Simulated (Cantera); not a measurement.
A closed system holds: 1 mol TiO2, 4.9 mol C, 7.8 mol N2, at 975 K and 58.0 Pa.

Cantera equilibrium calculation (NASA polynomials, part measured and part estimated; ideal gas, pure solids and liquids). TiN: taken at fixed stoichiometry. Condensed phases not in the tables: Magnéli phases beyond Ti4O7. Kinetics and transport are ignored.

| species | before | after |
|---|---|---|
| N2 | 0.892 | 0.921 |
| CO | 0.108 | 0.0791 |
| C(graphite), mol | 3.98 | 0 |
| TiN(s), mol | 0.383 | 0.234 |
| Ti4O7(s), mol | 0.154 | 0.191 |
Gas species are given as mole fractions.

Task: Which change was made?
A. C from 4.9 to 0.66 mol
B. temperature from 975 K to 2100 K
C. temperature from 975 K to 1373 K
D. temperature from 975 K to 1150 K

Result: A, C from 4.9 to 0.66 mol
